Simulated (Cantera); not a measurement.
An adiabatic, constant-volume homogeneous reactor starts with C2H4 : O2 : N2 = 1 : 1.5 : 5.64 (molar parts), equivalence ratio 2.0, at 975 K and 10.0 bar.

Computed with Cantera and GRI-Mech 3.0 (53 species, 325 reactions). GRI-Mech 3.0 was tuned for natural gas; its chemistry of ethylene as a main component is partial and can be far from experiment. Below about 1000 K GRI-Mech 3.0 lacks low-temperature oxidation paths.

Question: Predict: time of steepest temperature rise; temperature at 7.00 s; equilibrium temperature; x(O2) at 7.00 s; x(H2O) at 7.00 s; x(OH) at 7.00 s; x(HCO) at 7.00 s.

Answer: 
* **time of steepest temperature rise**: 0.112 s
* **temperature at 7.00 s**: 2830 K
* **equilibrium temperature**: 2830 K
* **x(O2) at 7.00 s**: 8.48e-6 (gas-phase equilibrium 8.48e-6)
* **x(H2O) at 7.00 s**: 0.0834 (gas-phase equilibrium 0.0834)
* **x(OH) at 7.00 s**: 0.00108 (gas-phase equilibrium 0.00108)
* **x(HCO) at 7.00 s**: 3.23e-6 (gas-phase equilibrium 3.23e-6)
